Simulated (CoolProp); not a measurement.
A single-stage vapour-compression cycle with the fluid: evaporating at 195.15 K (dew point), condensing at 215.15 K (bubble point), superheat 8 K, subcooling 8 K, compressor efficiency 0.9, no pressure losses. The same conditions are run with several fluids, on thermodynamics alone (safety and materials aside).

Values from CoolProp's reference Helmholtz-energy equation of state of each fluid (R115: Lemmon 2016; R125: Lemmon 2005; hydrogen chloride: Thol 2018; R13: Platzer 1990; CF4 (R14): Platzer 1990; CHF3 (R23): Penoncello 2003). The equations of Platzer and Polt are older, rougher fits.

```csv
fluid,cooling COP,pressure ratio,discharge temperature (K),refrigerating effect (kJ/kg),volumetric capacity (kJ/m³)
R115,8.57,3.38,229.8,133,145
R125,8.48,3.41,235.2,172,219
hydrogen chloride,7.87,2.56,271.4,423,1400
R13,8.34,2.51,237.7,141,1100
CF4 (R14),7.16,1.99,236.1,87.4,7370
CHF3 (R23),8.14,2.68,249.6,226,1240
```
